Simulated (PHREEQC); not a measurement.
Part of a PHREEQC output (ion-association model, wateq4f.dat) (species under 1e-09 mol/kgw left out):

```
Initial solution 1.

-----------------------------Solution composition------------------------------

	Elements           Molality       Moles

	F                 2.128e-01   2.128e-01
	K                 1.600e-04   1.600e-04
	N(-3)             4.200e-03   4.200e-03
	Si                2.100e-03   2.100e-03

----------------------------Description of solution----------------------------

                                       pH  =   1.975      Charge balance
                                       pe  =   4.000
                        Activity of water  =   0.997
                 Ionic strength (mol/kgw)  =   1.834e-02
                       Mass of water (kg)  =   1.000e+00
                 Total alkalinity (eq/kg)  =  -2.084e-01
                       Temperature (°C)  =  25.00
                  Electrical balance (eq)  =  -1.828e-14
 Percent error, 100*(Cat-|An|)/(Cat+|An|)  =  -0.00
                               Iterations  =  16
                                  Total H  = 1.112292e+02
                                  Total O  = 5.550622e+01

----------------------------Distribution of species----------------------------

                                               Log       Log       Log    mole V
   Species          Molality    Activity  Molality  Activity     Gamma  cm³/mol

   H+              1.188e-02   1.060e-02    -1.925    -1.975    -0.049      0.00
   H2O             5.551e+01   9.969e-01     1.744    -0.001     0.000     18.07
F             2.128e-01
   HF              1.151e-01   1.156e-01    -0.939    -0.937     0.002     (0)
   H2F2            3.467e-02   3.481e-02    -1.460    -1.458     0.002     (0)
   F-              8.340e-03   7.268e-03    -2.079    -2.139    -0.060     (0)
   HF2-            3.699e-03   3.223e-03    -2.432    -2.492    -0.060     (0)
   SiF6-2          2.100e-03   1.248e-03    -2.678    -2.904    -0.226     (0)
K             1.600e-04
   K+              1.600e-04   1.395e-04    -3.796    -3.855    -0.059     (0)
N(-3)         4.200e-03
   NH4+            4.200e-03   3.675e-03    -2.377    -2.435    -0.058     (0)
Si            2.100e-03
   SiF6-2          2.100e-03   1.248e-03    -2.678    -2.904    -0.226     (0)

------------------------------Saturation indices-------------------------------

  Phase               SI** log IAP   log K(298 K,   1 atm)

  Chalcedony       -8.81    -12.36   -3.55  SiO2
  Cristobalite     -8.77    -12.36   -3.59  SiO2
  H2(g)           -11.95    -15.10   -3.15  H2
  H2O(g)           -1.51     -0.00    1.51  H2O
  NH3(g)          -11.47     -9.70    1.77  NH3
  O2(g)           -59.29    -62.18   -2.89  O2
  Quartz           -8.38    -12.36   -3.98  SiO2
  Silicagel        -9.34    -12.36   -3.02  SiO2
  SiO2(a)          -9.64    -12.36   -2.71  SiO2

**For a gas, SI = log10(fugacity). Fugacity = pressure * phi / 1 atm.
  For ideal gases, phi = 1.
```

### Question
What share of the F does its main species hold, and what mean charge does dissolved F carry?

### Answer
HF holds 54 % of the F; over all its species the charge per F is -0.08.

No solid was allowed to form. wateq4f.dat counts part of the HF as a dimer, H2F2, which phreeqc.dat doesn't know; its constant is uncertain. SiF6-2 is the database's only silicon fluoride. Rows of some solids may be left out of the saturation table. The pe isn't typed and stays at its default of 4, so the indices of metals, sulfur and redox gases mean little.
